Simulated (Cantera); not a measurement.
Standard-state values (1 bar) from the NASA 1993 polynomials, evaluated with Cantera. Values are per mole of reaction as written; species without (g) are pure solids or liquids, kept so even where they would boil at 1 bar.

Between 575 and 2375 K, where is each reaction favourable under standard conditions?
- SiC + C ⇌ SiC2(g)
- SiC + 2 SiO(g) ⇌ CO2(g) + 3 Si
- 4 C + 2 SiO(g) ⇌ O2(g) + 2 SiC2(g)


- SiC + C ⇌ SiC2(g): ΔG° is 565 kJ at 575 K and 194 kJ at 2375 K; it stays positive (K < 1). ΔH° is 663 kJ and ΔS° 198 J/K at 2375 K.
- SiC + 2 SiO(g) ⇌ CO2(g) + 3 Si: ΔG° is -23 kJ at 575 K and 185 kJ at 2375 K; it changes sign between 575 and 775 K. ΔH° is 61 kJ and ΔS° -52 J/K at 2375 K.
- 4 C + 2 SiO(g) ⇌ O2(g) + 2 SiC2(g): ΔG° is 1295 kJ at 575 K and 865 kJ at 2375 K; it stays positive (K < 1). ΔH° is 1417 kJ and ΔS° 232 J/K at 2375 K.
